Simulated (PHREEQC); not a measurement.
A made-up water analysis in mmol/kgw, 25 °C, pH 5.76, pe 10.9: Na 0.301; K 0.000298; Ca 0.162; Mg 0.141; Cl 0.333; S(6) 0.0473; Alkalinity (meq/kgw) 0.495; Li 0.00584; O(0) (counted as O atoms) 0.0214; Cu(2) 0.000418; Pb 0.0102.

Na is adjusted to close the charge balance.
Valence states are taken as typed.

Model: ion-association model, phreeqc.dat, run in PHREEQC.

Q: Give the saturation index SI = log(IAP/K) of Gypsum (CaSO4:2H2O), Pb(OH)2 (Pb(OH)2), Anglesite (PbSO4), Cerussite (PbCO3), before anything precipitates. Which could form?

A: Gypsum -3.70; Pb(OH)2 -1.88; Anglesite -1.88; Cerussite -0.02. All of them are undersaturated. (pH 5.76.)

A positive SI says that a solid can form, not how fast.
